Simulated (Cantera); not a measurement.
What does this Cantera script print?

```python
import numpy as np
import cantera as ct

gas_names = """
    Cs OH
""".split()
cond_names = """
    CsOH(a) CsOH(b) CsOH(c) CsOH(L)
""".split()


# ... load() reads the species with a 1 bar reference pressure and builds the phases ...
species = {s.name: s for s in load("nasa_gas.yaml", gas_names) + load("nasa_condensed.yaml", cond_names)}
# Each term lists the table entries of one substance; the one whose range holds T is used.
reactions = {
    'Cs(g) + OH(g) = CsOH':
        [(-1, ['Cs']), (-1, ['OH']), (1, ['CsOH(a)', 'CsOH(b)', 'CsOH(c)', 'CsOH(L)'])],
}


def pick(names, T):
    return next(species[n] for n in names if species[n].thermo.min_temp <= T <= species[n].thermo.max_temp)


results = []
for label, terms in reactions.items():
    print(label)
    print("     T/K   dH/kJ  dS/(J/K)   dG/kJ   log10 K")
    for T in [300, 648, 673, 698, 723, 748, 773]:
        used = [(nu, pick(names, T)) for nu, names in terms]
        dH = sum(nu * s.thermo.h(T) for nu, s in used) / 1e6
        dS = sum(nu * s.thermo.s(T) for nu, s in used) / 1e3
        dG = dH - T * dS / 1e3
        logK = -dG * 1e6 / (ct.gas_constant * T * np.log(10))
        results.append((label, T, dH, dS, dG, logK, [s.name for _, s in used]))
        print(f"{T:8g} {dH:8.1f} {dS:8.1f} {dG:8.1f} {logK:8.2f}")
```

It prints:

```
Cs(g) + OH(g) = CsOH
     T/K   dH/kJ  dS/(J/K)   dG/kJ   log10 K
     300   -532.5   -260.5   -454.4    79.11
     648   -510.9   -216.6   -370.5    29.87
     673   -510.1   -215.4   -365.1    28.34
     698   -509.3   -214.3   -359.8    26.92
     723   -508.6   -213.2   -354.4    25.61
     748   -507.8   -212.1   -349.1    24.38
     773   -507.0   -211.1   -343.8    23.23
```

Source: NASA polynomial tables (part measured, part estimated), evaluated in Cantera. Condensed species are held in their standard states even where they would react or evaporate.
